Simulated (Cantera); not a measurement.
A perfectly stirred reactor is fed with C2H6 : O2 : N2 = 1 : 3.18 : 15.9 (molar parts), equivalence ratio 1.1, at 8.00 bar; it is adiabatic with a 475 K inlet, and is followed from long to short residence time, starting on the burning branch (τ in s: 0.27, 0.11, 0.041, 0.016, 0.0061, 0.0024, 0.00092, 0.00035, 0.00014, 5.3e-05).

Computed with Cantera and GRI-Mech 3.0 (53 species, 325 reactions).

Question: Predict: blow-out, bracketed by the residence times tried; x(C2H6) at τ = 0.270 s; x(O2) at τ = 0.270 s; x(CH4) at τ = 0.270 s; x(OH) at τ = 0.270 s; x(N2O) at τ = 0.270 s; x(C2H6) at τ = 2.40 ms; x(O2) at τ = 2.40 ms; x(CH4) at τ = 2.40 ms; x(OH) at τ = 2.40 ms; x(N2O) at τ = 2.40 ms.

Answer: 
```
Item                                                                               Value
------------------------------------------------  --------------------------------------
blow-out, bracketed by the residence times tried  burning at 53.0 µs, the shortest tried
x(C2H6) at τ = 0.270 s                                                           7.32e-8
x(O2) at τ = 0.270 s                                                             5.46e-5
x(CH4) at τ = 0.270 s                                                            5.36e-6
x(OH) at τ = 0.270 s                                                            0.000294
x(N2O) at τ = 0.270 s                                                            2.10e-8
x(C2H6) at τ = 2.40 ms                                                           4.08e-6
x(O2) at τ = 2.40 ms                                                             0.00121
x(CH4) at τ = 2.40 ms                                                            1.65e-5
x(OH) at τ = 2.40 ms                                                             0.00136
x(N2O) at τ = 2.40 ms                                                            1.67e-7
```
